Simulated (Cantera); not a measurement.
Source: NASA polynomial tables (part measured, part estimated), evaluated in Cantera. Values are per mole of reaction as written; species without (g) are pure solids or liquids, kept so even where they would boil at 1 bar. TiC: taken at fixed stoichiometry.

Q: Between 625 and 1125 K, where is each reaction favourable under standard conditions?
- TiC + TiCl4(g) → C + 2 TiCl2
- 4 TiCl4(g) + C → CCl4(g) + 4 TiCl3(g)

A: 
- TiC + TiCl4(g) → C + 2 TiCl2: ΔG° is 38 kJ at 625 K and 126 kJ at 1125 K; it stays positive (K < 1). ΔH° is -62 kJ and ΔS° -167 J/K at 1125 K.
- 4 TiCl4(g) + C → CCl4(g) + 4 TiCl3(g): ΔG° is 706 kJ at 625 K and 632 kJ at 1125 K; it stays positive (K < 1). ΔH° is 797 kJ and ΔS° 146 J/K at 1125 K.
